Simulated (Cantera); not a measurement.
Input: 1 mol SiH2Cl2, 15 mol NO, 94 mol H2.

Equilibrium computed with Cantera from the NASA thermochemical tables; the gas is ideal and each condensed phase is pure. Candidate condensed phases: H2O, NH4Cl, Si, SiO2, Si2N2O, Si3N4; 47 gas species. The tables' values for SiCl3 are old estimates. The tables hold silica as quartz up to 1696 K and as liquid above; real silica turns to tridymite and cristobalite and melts near 1996 K. The numbers say what is thermodynamically allowed, not how fast it happens.

Stable condensed phases, one row left out:

```
T in K \ P in Pa
              5     15     45    140    410   1200   3700  11000  33000 100000
   1998       A      A      A      A      A      A      A      B      B      B
   1973       A      A      A      A      A      A      B      B      B      B
   1948       A      A      A      A      A      A      B      B      B      B
   1923       A      A      A      A      A      A      B      B      B      B
   1898       A      A      A      A      A      B      B      B      B      B
   1873       A      A      A      A      A      B      B      B      B      B
   1848       A      A      A      A      B      B      B      B      B      B
   1823       A      A      A      A      B      B      B      B      B      B
   1798       A      A      A      B      B      B      B      B      B      B
   1773       A      A      A      B      B      B      B      B      B      B
   1748       A      A      A      B      B      B      B      B      B      B
   1698       A      A      B      B      B      B      B      B      B      B
   1673       A      B      B      B      B      B      B      B      B      B
```

A: gas only; B: SiO2.

Question: Give the row for 1723 K.

Answer: 5: gas only; 15: gas only; 45: SiO2; 140: SiO2; 410: SiO2; 1200: SiO2; 3700: SiO2; 11000: SiO2; 33000: SiO2; 100000: SiO2.
